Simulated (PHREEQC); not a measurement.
PHREEQC input (ion-association model, phreeqc.dat):

```
SOLUTION 1
  temp 25
  units mol/kgw
  pH 7 charge
  Cl 0.11
  Cu(2) 0.044
  Fe(3) 0.006
END
```

Output (species under 1e-10 mol/kgw left out):

```
Initial solution 1.

-----------------------------Solution composition------------------------------

	Elements           Molality       Moles

	Cl                1.100e-01   1.100e-01
	Cu(2)             4.400e-02   4.400e-02
	Fe(3)             6.000e-03   6.000e-03

----------------------------Description of solution----------------------------

                                       pH  =   2.320      Charge balance
                                       pe  =   4.000
    Specific Conductance (µS/cm,  25°C)  = 10886
                        Density (g/cm³)  =   1.00321
                               Volume (L)  =   1.00384
                        Activity of water  =   0.997
                 Ionic strength (mol/kgw)  =   1.542e-01
                       Mass of water (kg)  =   1.000e+00
                 Total alkalinity (eq/kg)  =  -1.600e-02
                       Temperature (°C)  =  25.00
                  Electrical balance (eq)  =  -5.265e-12
 Percent error, 100*(Cat-|An|)/(Cat+|An|)  =  -0.00
                               Iterations  =  11
                                  Total H  = 1.110203e+02
                                  Total O  = 5.550814e+01

----------------------------Distribution of species----------------------------

                                               Log       Log       Log    mole V
   Species          Molality    Activity  Molality  Activity     Gamma  cm³/mol

   H+              5.923e-03   4.785e-03    -2.227    -2.320    -0.093      0.00
   H2O             5.551e+01   9.973e-01     1.744    -0.001     0.000     18.07
Cl            1.100e-01
   Cl-             1.033e-01   7.594e-02    -0.986    -1.120    -0.134     18.41
   CuCl+           3.915e-03   2.888e-03    -2.407    -2.539    -0.132      1.05
   FeCl+2          1.952e-03   6.359e-04    -2.710    -3.197    -0.487     (0)
   FeCl2+          2.855e-04   2.157e-04    -3.544    -3.666    -0.122     (0)
   CuCl2           1.137e-04   1.178e-04    -3.944    -3.929     0.015     31.02
   FeCl3           1.581e-06   1.638e-06    -5.801    -5.786     0.015     (0)
   CuCl3-          4.302e-08   3.173e-08    -7.366    -7.498    -0.132     (0)
Cu(2)         4.400e-02
   Cu+2            3.997e-02   1.413e-02    -1.398    -1.850    -0.452    -25.83
   CuCl+           3.915e-03   2.888e-03    -2.407    -2.539    -0.132      1.05
   CuCl2           1.137e-04   1.178e-04    -3.944    -3.929     0.015     31.02
   CuCl3-          4.302e-08   3.173e-08    -7.366    -7.498    -0.132     (0)
   CuOH+           3.993e-08   2.945e-08    -7.399    -7.531    -0.132     (0)
   Cu2(OH)2+2      1.149e-09   3.796e-10    -8.940    -9.421    -0.481     (0)
Fe(3)         6.000e-03
   FeCl+2          1.952e-03   6.359e-04    -2.710    -3.197    -0.487     (0)
   Fe+3            1.893e-03   2.773e-04    -2.723    -3.557    -0.834     (0)
   FeOH+2          1.145e-03   3.732e-04    -2.941    -3.428    -0.487     (0)
   Fe2(OH)2+4      3.142e-04   3.749e-06    -3.503    -5.426    -1.923     (0)
   FeCl2+          2.855e-04   2.157e-04    -3.544    -3.666    -0.122     (0)
   Fe(OH)2+        3.380e-05   2.576e-05    -4.471    -4.589    -0.118     (0)
   Fe3(OH)4+5      2.041e-05   2.017e-08    -4.690    -7.695    -3.005     (0)
   FeCl3           1.581e-06   1.638e-06    -5.801    -5.786     0.015     (0)
   Fe(OH)3         6.675e-10   6.916e-10    -9.176    -9.160     0.015     (0)

------------------------------Saturation indices-------------------------------

  Phase               SI** log IAP   log K(298 K,   1 atm)

  Fe(OH)3(a)       -1.49      3.40    4.89  Fe(OH)3
  Goethite          4.40      3.40   -1.00  FeOOH
  H2(g)           -12.69    -15.79   -3.10  H2
  H2O(g)           -1.50     -0.00    1.50  H2O
  Hematite         10.81      6.80   -4.01  Fe2O3
  O2(g)           -57.91    -60.80   -2.89  O2

**For a gas, SI = log10(fugacity). Fugacity = pressure * phi / 1 atm.
  For ideal gases, phi = 1.
```

This is a speciation only: nothing precipitates in the calculation. Saturation is exceeded, for instance for Hematite (slow to form), Goethite (slow to form); the values hold only as long as no solid forms. Rows of some solids may be left out of the saturation table. The pe isn't typed and stays at its default of 4, so the indices of metals, sulfur and redox gases mean little. The printed conductance leaves out ions that have no diffusion coefficient in the database.
